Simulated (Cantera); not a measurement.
Source: NASA polynomial tables (part measured, part estimated), evaluated in Cantera. Values are per mole of reaction as written; species without (g) are pure solids or liquids, kept so even where they would boil at 1 bar.

### Question
Between 848 and 1048 K, where is each reaction favourable under standard conditions?
- 3 O2(g) + C2H6(g) + 4 K → 2 K2CO3 + 3 H2(g)

### Answer
- 3 O2(g) + C2H6(g) + 4 K → 2 K2CO3 + 3 H2(g): ΔG° is -1886 kJ at 848 K and -1818 kJ at 1048 K; it stays negative (K > 1). ΔH° is -2159 kJ and ΔS° -326 J/K at 1048 K.
